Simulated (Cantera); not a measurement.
**Reactions in the system Ca-H-O**

Cantera with NASA thermochemical tables; ideal gases at 1 bar, condensed phases pure. Values are per mole of reaction as written; species without (g) are pure solids or liquids, kept so even where they would boil at 1 bar.

Ca(OH)2 + Ca → 2 H(g) + 2 CaO

| T (K) | ΔH° (kJ) | ΔS° (J/K) | ΔG° (kJ) | log10 K |
|---|---|---|---|---|
| 598 | 154.4 | 186.0 | 43.2 | -3.77 |
| 648 | 154.6 | 186.3 | 33.9 | -2.73 |
| 698 | 154.7 | 186.5 | 24.5 | -1.84 |
| 748 | 153.9 | 185.4 | 15.2 | -1.06 |
| 798 | 154.1 | 185.6 | 6.0 | -0.39 |
| 848 | 154.2 | 185.8 | -3.3 | 0.20 |
| 898 | 154.3 | 185.8 | -12.6 | 0.73 |
| 948 | 154.3 | 185.8 | -21.9 | 1.21 |
| 998 | 154.2 | 185.8 | -31.2 | 1.63 |

3 Ca(OH)2 → 3 Ca + 6 H(g) + 2 O3(g)

```
T (K)  ΔH° (kJ)  ΔS° (J/K)  ΔG° (kJ)  log10 K
-----  --------  ---------  --------  -------
598      4549.5     1043.8    3925.4  -342.87
648      4549.3     1043.3    3873.2  -312.21
698      4549.0     1043.0    3821.0  -285.94
748      4551.3     1046.2    3768.8  -263.18
798      4550.5     1045.1    3716.5  -243.27
848      4549.6     1044.0    3664.3  -225.71
898      4548.6     1042.8    3612.1  -210.10
948      4547.5     1041.7    3560.0  -196.15
998      4546.5     1040.6    3507.9  -183.60
```
